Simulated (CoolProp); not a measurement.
The fluid at 379.25 K and 1.1 MPa flows at 0.34 m/s in a round tube of 6 mm bore and 0.25 µm roughness, fully developed (64/Re and Nu = 3.66 if laminar; Colebrook and Gnielinski if turbulent). The same conditions are run with several fluids, on thermodynamics alone (safety and materials aside).

Values from CoolProp's reference Helmholtz-energy equation of state of each fluid (C3F8 (R218): Lemmon 2006; R227EA: Lemmon 2016; R1234ze(E): Thol 2016; R1234yf: Lemmon 2022).

```csv
fluid,Reynolds number,Darcy friction factor,pressure drop (Pa/m),heat-transfer coefficient (W/(m² K)),mass flow (kg/h)
C3F8 (R218),9230,0.0316,22.3,95.4,2.54
R227EA,9210,0.0316,20.9,96.2,2.37
R1234ze(E),5800,0.0359,15.6,68.9,1.56
R1234yf,5740,0.0360,15.5,69.6,1.55
```

Transport values come from each fluid's own correlations; those of C3F8 (R218), R227EA, R1234ze(E), R1234yf are estimates that may be off by 10 % or more.
